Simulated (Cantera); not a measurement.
Input (Python, Cantera) and output of one run.

```python
import numpy as np
import cantera as ct

gas_names = """
    C CN CO CO2 C2 CCN CNC C2N2 C2O C3 C3O2 C4 C4N2 C5 N NCO NO NO2 NO3 N2 N2O O O2 O3 Si SiC SiC2 SiN
    SiO SiO2 Si2 Si2C Si2N Si3
""".split()
cond_names = """
    C(gr) Si(cr) Si(L) SiC(b) SiO2(Lqz) SiO2(hqz) SiO2(L) Si2N2O(s) Si3N4(a)
""".split()


# ... load() reads the species with a 1 bar reference pressure and builds the phases ...
atoms = {
    'SiC': {'Si': 1, 'C': 1},
    'CO2': {'C': 1, 'O': 2},
    'N2': {'N': 2},
}
top_T = {'C(gr)': 4500, 'SiC(b)': 3050, 'Si2N2O(s)': 2100, 'Si3N4(a)': 2400}  # K; cautious upper limits of use, not melting points


# ... equilibrate(T, P, feed) seeds the gas with the atoms and calls Mixture.equilibrate('TP', solver="vcs", rtol=1e-11, max_steps=5000) ...
results = []
feed = {'SiC': 1, 'CO2': 2.7, 'N2': 16}  # mol
T = 1700  # K
P = 8100  # Pa
mix = equilibrate(T, P, feed)
results.append((T, P, feed, dict(zip(mix.species_names, mix.species_moles))))
print(gas.report(threshold=0.0001))
for i in range(1, mix.n_phases):
    print(f"{mix.phase(i).name:16s} {mix.phase_moles(i):12.5e} mol")
```

It prints:

```
       temperature   1700 K
          pressure   8100 Pa
           density   0.016123 kg/m^3
  mean mol. weight   28.136 kg/kmol
   phase of matter   gas

                          1 kg             1 kmol
                     ---------------   ---------------
          enthalpy         8.559e+05        2.4081e+07  J
   internal energy        3.5352e+05        9.9466e+06  J
           entropy            9700.2        2.7292e+05  J/K
    Gibbs function       -1.5634e+07       -4.3989e+08  J
 heat capacity c_p              1259             35422  J/K
 heat capacity c_v            963.45             27107  J/K

                      mass frac. Y      mole frac. X     chem. pot. / RT
                     ---------------   ---------------   ---------------
                CO           0.18601           0.18684           -39.172
                N2           0.80206           0.80554           -29.135
               SiO          0.011894         0.0075914           -43.581
     [  +31 minor]        3.8451e-05        2.4587e-05

C(gr)             0.00000e+00 mol
Si(L)             0.00000e+00 mol
SiC(b)            0.00000e+00 mol
SiO2(L)           7.49572e-01 mol
Si2N2O(s)         5.00579e-02 mol
Si3N4(a)          0.00000e+00 mol
```

Cantera equilibrium calculation (NASA polynomials, part measured and part estimated; ideal gas, pure solids and liquids). Mutual solubility and eutectic melting of coexisting phases are not modelled. The tables hold silica as quartz up to 1696 K and as liquid above; real silica turns to tridymite and cristobalite and melts near 1996 K.
